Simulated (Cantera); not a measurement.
Input (Python, Cantera) and output of one run.

```python
import numpy as np
import cantera as ct

gas_names = """
    N2 OH NH3
""".split()
cond_names = """
    NbO(s) NbO(L) Nb2O5(s) Nb2O5(L)
""".split()


# ... load() reads the species with a 1 bar reference pressure and builds the phases ...
species = {s.name: s for s in load("nasa_gas.yaml", gas_names) + load("nasa_condensed.yaml", cond_names)}
# Each term lists the table entries of one substance; the one whose range holds T is used.
reactions = {
    '4 NbO + N2(g) + 6 OH(g) = 2 Nb2O5 + 2 NH3(g)':
        [(-4, ['NbO(s)', 'NbO(L)']), (-1, ['N2']), (-6, ['OH']), (2, ['Nb2O5(s)', 'Nb2O5(L)']), (2, ['NH3'])],
}


def pick(names, T):
    return next(species[n] for n in names if species[n].thermo.min_temp <= T <= species[n].thermo.max_temp)


results = []
for label, terms in reactions.items():
    print(label)
    print("     T/K   dH/kJ  dS/(J/K)   dG/kJ   log10 K")
    for T in [2025, 2125, 2225, 2325, 2425, 2525, 2625, 2725, 2825, 2925]:
        used = [(nu, pick(names, T)) for nu, names in terms]
        dH = sum(nu * s.thermo.h(T) for nu, s in used) / 1e6
        dS = sum(nu * s.thermo.s(T) for nu, s in used) / 1e3
        dG = dH - T * dS / 1e3
        logK = -dG * 1e6 / (ct.gas_constant * T * np.log(10))
        results.append((label, T, dH, dS, dG, logK, [s.name for _, s in used]))
        print(f"{T:8g} {dH:8.1f} {dS:8.1f} {dG:8.1f} {logK:8.2f}")
```

Output:

```
4 NbO + N2(g) + 6 OH(g) = 2 Nb2O5 + 2 NH3(g)
     T/K   dH/kJ  dS/(J/K)   dG/kJ   log10 K
    2025  -2164.5   -652.3   -843.7    21.76
    2125  -2150.6   -645.6   -778.8    19.14
    2225  -2478.5   -793.8   -712.3    16.72
    2325  -2465.1   -787.9   -633.2    14.22
    2425  -2451.8   -782.3   -554.7    11.95
    2525  -2438.5   -777.0   -476.7     9.86
    2625  -2425.2   -771.8   -399.3     7.94
    2725  -2411.9   -766.8   -322.3     6.18
    2825  -2398.7   -762.1   -245.9     4.55
    2925  -2385.5   -757.5   -169.9     3.03
```

Standard-state values (1 bar) from the NASA 1993 polynomials, evaluated with Cantera. NbO: taken at fixed stoichiometry. Condensed species are held in their standard states even where they would react or evaporate.
